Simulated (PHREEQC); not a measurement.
0.033 mol of Quartz (SiO2) reacts with 1 kg of water at 25 °C by the database's rate law, with 1.8 m² per mol, salt factor 1. Oxygen is held at 0.21 atm. No CO2 enters from the air. No other solid was allowed to form.

Equilibrium calculation in PHREEQC: ion-association model, phreeqc.dat.

| time (s) | dissolved Si (mol/kgw) | SI of Quartz |
|---|---|---|
| 6250000 | 7.54e-9 | -4.14 |
| 1.25e7 | 1.51e-8 | -3.84 |
| 1.88e7 | 2.26e-8 | -3.67 |
| 2.50e7 | 3.02e-8 | -3.54 |
| 3.12e7 | 3.77e-8 | -3.44 |
| 3.75e7 | 4.53e-8 | -3.36 |
| 4.38e7 | 5.28e-8 | -3.30 |
| 5.00e7 | 6.03e-8 | -3.24 |
| 5.62e7 | 6.79e-8 | -3.19 |
| 6.25e7 | 7.54e-8 | -3.14 |
| 6.88e7 | 8.29e-8 | -3.10 |
| 7.50e7 | 9.05e-8 | -3.06 |
| 8.12e7 | 9.80e-8 | -3.03 |
| 8.75e7 | 1.06e-7 | -3.00 |
| 9.38e7 | 1.13e-7 | -2.97 |
| 1.00e8 | 1.21e-7 | -2.94 |
